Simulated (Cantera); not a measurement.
Cantera with NASA thermochemical tables; ideal gases at 1 bar, condensed phases pure. Values are per mole of reaction as written; species without (g) are pure solids or liquids, kept so even where they would boil at 1 bar. VN, VO: taken at fixed stoichiometry.

5 V₂O₃ + N₂O(g) = 8 VO₂(g) + 2 VN, with ΔH° = 3716.7 kJ and ΔS° = 1485.0 J/K at 300 K.

How far is the shortcut ΔG° ≈ ΔH°(300 K) − T·ΔS°(300 K) from the full temperature-dependent value at 1725, 1750, 1775, 1800, 1825 K?


```json
[
 {"T (K)": "1725", "shortcut (kJ)": "1155.1", "full (kJ)": "1430.8", "difference (kJ)": "-275.7", "difference in log10 K": "8.35"},
 {"T (K)": "1750", "shortcut (kJ)": "1118.0", "full (kJ)": "1401.9", "difference (kJ)": "-283.9", "difference in log10 K": "8.47"},
 {"T (K)": "1775", "shortcut (kJ)": "1080.9", "full (kJ)": "1373.1", "difference (kJ)": "-292.3", "difference in log10 K": "8.60"},
 {"T (K)": "1800", "shortcut (kJ)": "1043.7", "full (kJ)": "1344.5", "difference (kJ)": "-300.7", "difference in log10 K": "8.73"},
 {"T (K)": "1825", "shortcut (kJ)": "1006.6", "full (kJ)": "1315.9", "difference (kJ)": "-309.3", "difference in log10 K": "8.85"}
]
```
The shortcut ignores the heat-capacity change of the reaction.
